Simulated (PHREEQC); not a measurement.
## Leach liquor: speciation

Make-up at 70 °C: 0.41 mol H2SO4, 0.0014 mol Li2SO4 and 0.00049 mol Fe2(SO4)3 per kg of water. Closed to the air; pH follows from the charge balance.

Model: ion-association model, wateq4f.dat, run in PHREEQC.

**Question.** Give the saturation index SI = log(IAP/K) of Goethite (FeOOH), Hematite (Fe2O3), before anything precipitates. Which could form?

**Answer.** Goethite -1.77; Hematite -1.35. All of them are undersaturated. (pH 0.50.)

Constants without temperature data keep their 25 °C values here.
